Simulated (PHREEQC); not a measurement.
Ultrapure water in contact with air or piping: an equilibrium model

A made-up water analysis in mg/L, 15 °C, pH 6.66, pe 8.7:

```json
[
 {"constituent": "Na", "mg/L": "0.0142"},
 {"constituent": "K", "mg/L": "0.000162"},
 {"constituent": "Ca", "mg/L": "0.00453"},
 {"constituent": "Mg", "mg/L": "0.00164"},
 {"constituent": "Cl", "mg/L": "0.00988"},
 {"constituent": "S(6) as SO4", "mg/L": "0.0068"},
 {"constituent": "Alkalinity as HCO3", "mg/L": "0.0347"},
 {"constituent": "F", "mg/L": "4.29e-06"},
 {"constituent": "Ni", "mg/L": "0.000108"},
 {"constituent": "Pb", "mg/L": "0.00116"},
 {"constituent": "Ba", "mg/L": "0.00204"},
 {"constituent": "B", "mg/L": "1.81e-06"}
]
```

Valence states are taken as typed.

Model: ion-association model, wateq4f.dat, run in PHREEQC.

Each row changes one thing in this solution. This is a speciation only: nothing precipitates in the calculation.

```
case                                              ionic strength (mol/kgw)  HCO3- (mol/kgw)  CO2 (mol/kgw)  Pb+2 (mol/kgw)  PbOH+ (mol/kgw)  CO3-2 (mol/kgw)  SI of Pb(OH)2 (Pb(OH)2)  SI of Barite (BaSO4)
------------------------------------------------  ------------------------  ---------------  -------------  --------------  ---------------  ---------------  -----------------------  --------------------
as made                                                            1.50e-6          7.66e-7        4.39e-7         5.13e-9         4.55e-10         1.31e-10                    -3.48                 -4.84
temperature from 15 to 5 °C at the same typed pH                   1.50e-6              [?]            [?]         5.13e-9         4.55e-10         9.97e-11                    -3.86                 -4.63
pH from 6.66 to 5.66 at the same alkalinity                        3.47e-6          2.76e-6        1.58e-5             [?]         4.90e-11         4.73e-11                    -5.45                 -4.84
K from 0.000162 to 0.000324 mg/L                                   1.50e-6          7.66e-7        4.39e-7         5.13e-9         4.55e-10         1.31e-10                    -3.48                 -4.84
Na from 0.0142 to 0.0284 mg/L                                      1.81e-6          7.66e-7        4.39e-7         5.13e-9         4.55e-10         1.31e-10                    -3.48                 -4.84
all concentrations times 2 at the same typed pH                    2.78e-6          1.33e-6        7.64e-7         1.02e-8         9.07e-10         2.29e-10                    -3.18                   [?]
```

Problem. Complete the blanks.

Solution. 
- temperature from 15 to 5 °C at the same typed pH, HCO3- (mol/kgw): 7.79e-7
- temperature from 15 to 5 °C at the same typed pH, CO2 (mol/kgw): 5.59e-7
- pH from 6.66 to 5.66 at the same alkalinity, Pb+2 (mol/kgw): 5.53e-9
- all concentrations times 2 at the same typed pH, SI of Barite (BaSO4): -4.24

Complexes and solids missing from the database can't appear. Constants without temperature data keep their 25 °C values here. Real BF4- forms and hydrolyses slowly; the run takes it at equilibrium.
